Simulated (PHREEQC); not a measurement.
PHREEQC input (Pitzer model, pitzer.dat):

```
SOLUTION 1
  temp 75
  units mol/kgw
  pH 7 charge
  Cl 0.00176
  Sr 0.00082
  C(4) 9e-08
  K 0.00012
END
```

Output (species under 1e-12 mol/kgw left out):

```
Initial solution 1.

-----------------------------Solution composition------------------------------

	Elements           Molality       Moles

	C(4)              9.000e-08   9.000e-08
	Cl                1.760e-03   1.760e-03
	K                 1.200e-04   1.200e-04
	Sr                8.200e-04   8.200e-04

----------------------------Description of solution----------------------------

                                       pH  =   6.322      Charge balance
                                       pe  =   4.000
    Specific Conductance (µS/cm,  75°C)  = 535
                        Density (g/cm³)  =   0.97496
                               Volume (L)  =   1.02583
                        Activity of water  =   1.000
                 Ionic strength (mol/kgw)  =   2.581e-03
                       Mass of water (kg)  =   1.000e+00
                 Total alkalinity (eq/kg)  =   1.290e-18
                       Total CO2 (mol/kg)  =   9.000e-08
                       Temperature (°C)  =  75.00
                  Electrical balance (eq)  =   1.188e-15
 Percent error, 100*(Cat-|An|)/(Cat+|An|)  =   0.00
                               Iterations  =   8
                         Gamma iterations  =   2
                      Osmotic coefficient  =   0.96241
                         Density of water  =   0.97484
                                  Total H  = 1.110124e+02
                                  Total O  = 5.550622e+01

----------------------------Distribution of species----------------------------

                                                    MacInnes  MacInnes
                                MacInnes       Log       Log       Log    mole V
   Species          Molality    Activity  Molality  Activity     Gamma  cm³/mol

   H+              5.072e-07   4.761e-07    -6.295    -6.322    -0.027      0.00
   OH-             4.602e-07   4.311e-07    -6.337    -6.365    -0.028     -4.40
   H2O             5.551e+01   1.000e+00     1.744    -0.000     0.000     18.48
C(4)          9.000e-08
   HCO3-           4.701e-08   4.406e-08    -7.328    -7.356    -0.028     25.72
   CO2             4.298e-08   4.298e-08    -7.367    -7.367    -0.000     37.08
   CO3-2           8.814e-12   6.771e-12   -11.055   -11.169    -0.114     -4.30
Cl            1.760e-03
   Cl-             1.760e-03   1.654e-03    -2.754    -2.781    -0.027     17.60
K             1.200e-04
   K+              1.200e-04   1.126e-04    -3.921    -3.948    -0.028      9.91
Sr            8.200e-04
   Sr+2            8.200e-04   6.425e-04    -3.086    -3.192    -0.106    -18.96

------------------------------Saturation indices-------------------------------

  Phase               SI** log IAP   log K(348 K,   1 atm)

  CO2(g)           -5.49     -7.37   -1.87  CO2
  H2O(g)           -0.42     -0.00    0.42  H2O
  Kalicinite      -11.50    -21.44   -9.94  KHCO3
  Sylvite          -7.98     -6.73    1.25  KCl

**For a gas, SI = log10(fugacity). Fugacity = pressure * phi / 1 atm.
  For ideal gases, phi = 1.
```

This is a speciation only: nothing precipitates in the calculation. Complexes and solids missing from the database can't appear. Away from 25 °C the constants follow the database's enthalpies or fits; those with neither stay at their 25 °C values. Rows of some solids may be left out of the saturation table. The pe isn't typed and stays at its default of 4, so the indices of metals, sulfur and redox gases mean little. Solids whose constants lack an enthalpy keep their 25 °C log K in the table.
